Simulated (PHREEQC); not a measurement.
PHREEQC input (ion-association model, wateq4f.dat):

```
SOLUTION 1
  temp 25
  units mmol/kgw
  pH 7 charge
  S(-2) 1.4
  Na 2.8
END
```

Output (species under 1e-08 mol/kgw left out):

```
Initial solution 1.

-----------------------------Solution composition------------------------------

	Elements           Molality       Moles

	Na                2.800e-03   2.800e-03
	S(-2)             1.400e-03   1.400e-03

----------------------------Description of solution----------------------------

                                       pH  =  11.112      Charge balance
                                       pe  =   4.000
                        Activity of water  =   1.000
                 Ionic strength (mol/kgw)  =   2.825e-03
                       Mass of water (kg)  =   1.000e+00
                 Total alkalinity (eq/kg)  =   2.800e-03
                       Temperature (°C)  =  25.00
                  Electrical balance (eq)  =  -1.849e-12
 Percent error, 100*(Cat-|An|)/(Cat+|An|)  =  -0.00
                               Iterations  =   8
                                  Total H  = 1.110152e+02
                                  Total O  = 5.550759e+01

----------------------------Distribution of species----------------------------

                                               Log       Log       Log    mole V
   Species          Molality    Activity  Molality  Activity     Gamma  cm³/mol

   OH-             1.375e-03   1.296e-03    -2.862    -2.887    -0.026     (0)
   H2O             5.551e+01   9.999e-01     1.744    -0.000     0.000     18.07
Na            2.800e-03
   Na+             2.800e-03   2.643e-03    -2.553    -2.578    -0.025     (0)
S(-2)         1.400e-03
   HS-             1.374e-03   1.296e-03    -2.862    -2.887    -0.026     (0)
   S-2             2.550e-05   2.027e-05    -4.594    -4.693    -0.100     (0)
   H2S             8.745e-08   8.751e-08    -7.058    -7.058     0.000     (0)

------------------------------Saturation indices-------------------------------

  Phase               SI** log IAP   log K(298 K,   1 atm)

  H2(g)           -30.22    -33.37   -3.15  H2
  H2O(g)           -1.51     -0.00    1.51  H2O
  H2S(g)           -6.06     -7.06   -1.00  H2S
  O2(g)           -22.74    -25.63   -2.89  O2
  Sulfur           18.33      3.31  -15.03  S

**For a gas, SI = log10(fugacity). Fugacity = pressure * phi / 1 atm.
  For ideal gases, phi = 1.
```

Precipitation was switched off in this run. The polysulfide entries of wateq4f.dat were taken out for this run. Rows of some solids may be left out of the saturation table. The pe isn't typed and stays at its default of 4, so the indices of metals, sulfur and redox gases mean little.
